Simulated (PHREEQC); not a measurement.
0.024 g of hydrous ferric oxide (600 m²/g; 0.2 weak and 0.005 strong sites per Fe, Dzombak-Morel constants, diffuse double layer) in 1 kg of water with 0.3 mol/kgw of an inert sodium salt and 1.9e-07 mol CuSO4, 5e-06 mol NiCl2 and 0.00011 mol SrCl2, at 25 °C; the pH is set by adding NaOH or the inert anion's acid. Oxygen alone is held at its pressure in air (log pO2 = -0.68). CO2 from the air is kept out. Nothing may precipitate in this run.

Base run: PHREEQC, ion-association model, wateq4f.dat. Each further column changes one thing. The table gives Cu sorbed (%).

```
pH     base  no electrostatic term (-no_edl)  background salt from 0.3 to 0.03 mol/kgw  oxide from 0.024 to 0.12 g/kgw  5.5e-05 mol/kgw CaCl2 added
-----  ----  -------------------------------  ----------------------------------------  ------------------------------  ---------------------------
3       0.0                              0.0                                       0.0                             0.0                          0.0
3.67    0.0                              0.0                                       0.1                             0.2                          0.0
4.33    0.8                              0.8                                       1.0                             3.7                          0.8
5      11.9                             15.3                                      13.3                            40.4                         11.9
5.67   66.4                             77.3                                      67.8                            91.2                         66.3
6.33   95.6                             97.6                                      95.9                            99.2                         95.6
7      98.9                                …                                      98.8                            99.9                         98.9
7.67   98.8                                …                                      98.3                            99.9                         98.8
8.33   97.7                             97.6                                      97.5                            99.7                         97.7
9      95.5                             83.9                                      95.7                            99.3                         94.7
9.67   86.0                             27.4                                      84.6                            97.8                         77.1
10.33  42.2                              2.1                                         …                            88.3                            …
11      4.6                              0.2                                       3.2                            43.6                          1.8
```

Complete the blanks.


- 7, no electrostatic term (-no_edl): 99.5
- 7.67, no electrostatic term (-no_edl): 99.4
- 10.33, background salt from 0.3 to 0.03 mol/kgw: 34.8
- 10.33, 5.5e-05 mol/kgw CaCl2 added: 22.3

In at least one series the solution becomes supersaturated in solids that the run did not let form, among them Ni(OH)2. The database's constant for dissolved Cu(OH)2 is higher than later reviews accept. The oxide is taken as insoluble; below pH 4 it would dissolve.
